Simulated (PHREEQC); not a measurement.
Make-up at 50 °C: 0.001 mol BaCl2, 0.00059 mol Na2SO4 and 4.2e-05 mol MgSO4 per kg of water. Closed to the air; pH follows from the charge balance.

Model: ion-association model, phreeqc.dat, run in PHREEQC.

No solid was allowed to form.

Problem. What ionic strength, specific conductance does the model give?

Solution. ionic strength 0.00443 mol/kgw; specific conductance 616 µS/cm.

Problem. In which forms is S present?

Solution. SO4-2 80 %, BaSO4 19 %, MgSO4 0.7 % of the S.

Examples of supersaturated solids here: Barite. Others may be too. Species that the database lacks are ignored. Away from 25 °C the constants follow the database's enthalpies or fits; those with neither stay at their 25 °C values.
